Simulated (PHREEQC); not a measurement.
A made-up water analysis in mmol/kgw, 25 °C, pH 7.57:

| constituent | mmol/kgw |
|---|---|
| Na | 219 |
| K | 4.35 |
| Ca | 7.86 |
| Mg | 8.58 |
| Cl | 230 |
| S(6) | 13.7 |
| Alkalinity (meq/kgw) | 0.155 |
| Sr | 1.84 |

Valence states are taken as typed.

The numbers come from PHREEQC with the Pitzer model, pitzer.dat.

Precipitation was switched off in this run.

Task: What activity of water, charge-balance error, osmotic coefficient does the model give?

Result: activity of water 0.992; charge-balance error 0.5 %; osmotic coefficient 0.901.

Task: In which forms is C present?

Result: HCO3- 95 %, CO2 4.0 %, CO3-2 0.7 % of the C.

Examples of supersaturated solids here: Celestite. Others may be too. Species that the database lacks are ignored.
